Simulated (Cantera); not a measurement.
A closed system holds: 1 mol SiH4, 0.045 mol C2H4, 16 mol H2.

Cantera equilibrium calculation (NASA polynomials, part measured and part estimated; ideal gas, pure solids and liquids). Candidate condensed phases: C, C6H6, C7H8, C8H18, Si, SiC; 87 gas species. Mutual solubility and eutectic melting of coexisting phases are not modelled. Kinetics and transport are ignored.

What condenses at these points (T in °C, P in Pa): (1800, 7500); (2250, 18000); (1950, 560); (2250, 240); (1050, 100); (1500, 240)?


| T (°C) | P in Pa | condensed phases | Si condensed (%) |
|---|---|---|---|
| 1800 | 7500 | Si + SiC | 96.7 |
| 2250 | 18000 | Si | 13.2 |
| 1950 | 560 | SiC | 2.4 |
| 2250 | 240 | gas only | 0.0 |
| 1050 | 100 | Si + SiC | 100.0 |
| 1500 | 240 | Si + SiC | 98.2 |
